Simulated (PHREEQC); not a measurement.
Consider water at 25 °C with 0.073 mol HCl, 6.49e-05 mol SrCl2 and 1.3e-06 mol H4SiO4 per kg of water. Closed to the air; pH follows from the charge balance.

Computed with PHREEQC (ion-association model, phreeqc.dat).

**Question.** Give the saturation index SI = log(IAP/K) of Quartz (SiO2), SiO2(a) (SiO2), Chalcedony (SiO2), before anything precipitates. Which could form?

**Answer.** Quartz -1.90; SiO2(a) -3.16; Chalcedony -2.33. All of them are undersaturated. (pH 1.21.)

A positive SI says that a solid can form, not how fast.
